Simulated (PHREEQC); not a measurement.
Part of a PHREEQC output (ion-association model, wateq4f.dat) (species under 1e-09 mol/kgw left out):

```
Initial solution 1.

-----------------------------Solution composition------------------------------

	Elements           Molality       Moles

	Cl                5.800e-04   5.800e-04
	Mn(2)             2.900e-04   2.900e-04
	Na                2.000e-03   2.000e-03
	S(-2)             1.000e-03   1.000e-03

----------------------------Description of solution----------------------------

                                       pH  =  10.882      Charge balance
                                       pe  =   4.000
                        Activity of water  =   1.000
                 Ionic strength (mol/kgw)  =   2.517e-03
                       Mass of water (kg)  =   1.000e+00
                 Total alkalinity (eq/kg)  =   2.000e-03
                       Temperature (°C)  =  25.00
                  Electrical balance (eq)  =  -1.116e-17
 Percent error, 100*(Cat-|An|)/(Cat+|An|)  =  -0.00
                               Iterations  =  10
                                  Total H  = 1.110144e+02
                                  Total O  = 5.550721e+01

----------------------------Distribution of species----------------------------

                                               Log       Log       Log    mole V
   Species          Molality    Activity  Molality  Activity     Gamma  cm³/mol

   OH-             8.066e-04   7.629e-04    -3.093    -3.118    -0.024     (0)
   H2O             5.551e+01   9.999e-01     1.744    -0.000     0.000     18.07
Cl            5.800e-04
   Cl-             5.798e-04   5.484e-04    -3.237    -3.261    -0.024     (0)
   MnCl+           2.062e-07   1.953e-07    -6.686    -6.709    -0.024     (0)
Mn(2)         2.900e-04
   MnOH+           1.808e-04   1.712e-04    -3.743    -3.766    -0.024     (0)
   Mn+2            1.083e-04   8.742e-05    -3.965    -4.058    -0.093     (0)
   Mn(OH)3-        6.476e-07   6.133e-07    -6.189    -6.212    -0.024     (0)
   MnCl+           2.062e-07   1.953e-07    -6.686    -6.709    -0.024     (0)
Na            2.000e-03
   Na+             2.000e-03   1.893e-03    -2.699    -2.723    -0.024     (0)
S(-2)         1.000e-03
   HS-             9.892e-04   9.356e-04    -3.005    -3.029    -0.024     (0)
   S-2             1.071e-05   8.613e-06    -4.970    -5.065    -0.095     (0)
   H2S             1.073e-07   1.073e-07    -6.970    -6.969     0.000     (0)

------------------------------Saturation indices-------------------------------

  Phase               SI** log IAP   log K(298 K,   1 atm)

  Birnessite        3.87     47.47   43.60  MnO2
  H2(g)           -29.76    -32.91   -3.15  H2
  H2O(g)           -1.51     -0.00    1.51  H2O
  H2S(g)           -5.97     -6.97   -1.00  H2S
  Halite           -7.57     -5.98    1.58  NaCl
  Hausmannite      21.85     82.88   61.03  Mn3O4
  Manganite         7.25     32.59   25.34  MnOOH
  MnCl2:4H2O      -13.29    -10.58    2.71  MnCl2:4H2O
  MnS(Green)       -0.01      3.79    3.80  MnS
  Nsutite           4.91     47.47   42.56  MnO2
  O2(g)           -23.66    -26.55   -2.89  O2
  Pyrochroite       2.51     17.71   15.20  Mn(OH)2
  Pyrolusite        6.09     47.47   41.38  MnO2
  Sulfur           17.96      2.94  -15.03  S

**For a gas, SI = log10(fugacity). Fugacity = pressure * phi / 1 atm.
  For ideal gases, phi = 1.
```

Question: What share of the Mn does its main species hold, and what mean charge does dissolved Mn carry?

Answer: MnOH+ holds 62 % of the Mn; over all its species the charge per Mn is 1.37.

This is a speciation only: nothing precipitates in the calculation. The solution is supersaturated, for example in Pyrochroite, so a real one may precipitate; this is no full list. The polysulfide entries of wateq4f.dat were taken out for this run. Rows of some solids may be left out of the saturation table. The pe isn't typed and stays at its default of 4, so the indices of metals, sulfur and redox gases mean little.
